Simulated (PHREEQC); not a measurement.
PHREEQC input (ion-association model, wateq4f.dat):

```
SOLUTION_SPECIES
  PO4-3 + 3H+ = H3PO4  # constants of phreeqc.dat
    -log_k 21.721
    -delta_h -10.1 kJ
SOLUTION 1
  temp 45
  units mol/kgw
  pH 7 charge
  C(4) 0.085
  Na 0.08522
  P 7.9e-05
  Cl 6.2e-05
END
```

Output (species under 1e-12 mol/kgw left out):

```
Initial solution 1.

-----------------------------Solution composition------------------------------

	Elements           Molality       Moles

	C(4)              8.500e-02   8.500e-02
	Cl                6.200e-05   6.200e-05
	Na                8.522e-02   8.522e-02
	P                 7.900e-05   7.900e-05

----------------------------Description of solution----------------------------

                                       pH  =   7.836      Charge balance
                                       pe  =   4.000
                        Activity of water  =   0.997
                 Ionic strength (mol/kgw)  =   8.267e-02
                       Mass of water (kg)  =   1.000e+00
                 Total alkalinity (eq/kg)  =   8.508e-02
                       Total CO2 (mol/kg)  =   8.500e-02
                       Temperature (°C)  =  45.00
                  Electrical balance (eq)  =  -8.794e-15
 Percent error, 100*(Cat-|An|)/(Cat+|An|)  =  -0.00
                               Iterations  =   6
                                  Total H  = 1.110940e+02
                                  Total O  = 5.575978e+01

----------------------------Distribution of species----------------------------

                                               Log       Log       Log    mole V
   Species          Molality    Activity  Molality  Activity     Gamma  cm³/mol

   OH-             3.491e-06   2.685e-06    -5.457    -5.571    -0.114     (0)
   H+              1.762e-08   1.459e-08    -7.754    -7.836    -0.082      0.00
   H2O             5.551e+01   9.972e-01     1.744    -0.001     0.000     18.19
C(4)          8.500e-02
   HCO3-           7.924e-02   6.288e-02    -1.101    -1.201    -0.100     (0)
   NaHCO3          2.237e-03   2.280e-03    -2.650    -2.642     0.008     (0)
   CO2             1.758e-03   1.792e-03    -2.755    -2.747     0.008     (0)
   NaCO3-          1.069e-03   8.483e-04    -2.971    -3.071    -0.100     (0)
   CO3-2           6.924e-04   2.745e-04    -3.160    -3.561    -0.402     (0)
Cl            6.200e-05
   Cl-             6.200e-05   4.781e-05    -4.208    -4.320    -0.113     (0)
Na            8.522e-02
   Na+             8.191e-02   6.448e-02    -1.087    -1.191    -0.104     (0)
   NaHCO3          2.237e-03   2.280e-03    -2.650    -2.642     0.008     (0)
   NaCO3-          1.069e-03   8.483e-04    -2.971    -3.071    -0.100     (0)
   NaHPO4-         4.160e-06   3.301e-06    -5.381    -5.481    -0.100     (0)
P             7.900e-05
   HPO4-2          6.783e-05   2.626e-05    -4.169    -4.581    -0.412     (0)
   H2PO4-          7.002e-06   5.556e-06    -5.155    -5.255    -0.100     (0)
   NaHPO4-         4.160e-06   3.301e-06    -5.381    -5.481    -0.100     (0)
   PO4-3           9.979e-09   1.180e-09    -8.001    -8.928    -0.927     (0)
   H3PO4           1.464e-11   1.492e-11   -10.834   -10.826     0.008     (0)

------------------------------Saturation indices-------------------------------

  Phase               SI** log IAP   log K(318 K,   1 atm)

  CO2(g)           -1.08     -2.75   -1.67  CO2
  H2(g)           -23.67    -26.90   -3.23  H2
  H2O(g)           -1.03     -0.00    1.03  H2O
  Halite           -7.14     -5.51    1.62  NaCl
  Nahcolite        -2.02     -2.39   -0.38  NaHCO3
  Natron           -5.37     -5.95   -0.59  Na2CO3:10H2O
  O2(g)           -29.52    -32.53   -3.01  O2
  Thermonatrite    -5.94     -5.94   -0.00  Na2CO3:H2O
  Trona            -6.71     -8.34   -1.62  NaHCO3:Na2CO3:2H2O

**For a gas, SI = log10(fugacity). Fugacity = pressure * phi / 1 atm.
  For ideal gases, phi = 1.
```

This is a speciation only: nothing precipitates in the calculation. Species that the database lacks are ignored. H3PO4, which wateq4f.dat lacks, is added to it with the constant of phreeqc.dat. Away from 25 °C the constants follow the database's enthalpies or fits; those with neither stay at their 25 °C values. Rows of some solids may be left out of the saturation table. The pe isn't typed and stays at its default of 4, so the indices of metals, sulfur and redox gases mean little. Solids whose constants lack an enthalpy keep their 25 °C log K in the table.
